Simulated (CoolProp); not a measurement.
The fluid at 273.14 K and 3.77 MPa is throttled through a valve to 0.691 MPa with no heat exchange. The same conditions are run with several fluids, on thermodynamics alone (safety and materials aside).

Model: reference Helmholtz-energy equation of state of each fluid (CHF3 (R23): Penoncello 2003; chlorine: Thol 2021; n-dodecane: Lemmon 2004; R410A: Lemmon 2003; CH3F (R41): Lemmon 2006), in CoolProp. Blends and air are pseudo-pure fits.

Task: Rank CHF3 (R23), chlorine, n-dodecane, R410A, CH3F (R41) by temperature change (K), highest first.

Result: n-dodecane (+1.4), chlorine (+1.0), R410A (-4.5), CH3F (R41) (-34.9), CHF3 (R23) (-40.6)

| fluid | final phase | final density (kg/m³) |
|---|---|---|
| CHF3 (R23) | two-phase, vapour fraction 0.302 | 92.1 |
| chlorine | liquid | 1470 |
| n-dodecane | liquid | 764 |
| R410A | two-phase, vapour fraction 0.031 | 503 |
| CH3F (R41) | two-phase, vapour fraction 0.197 | 65.5 |
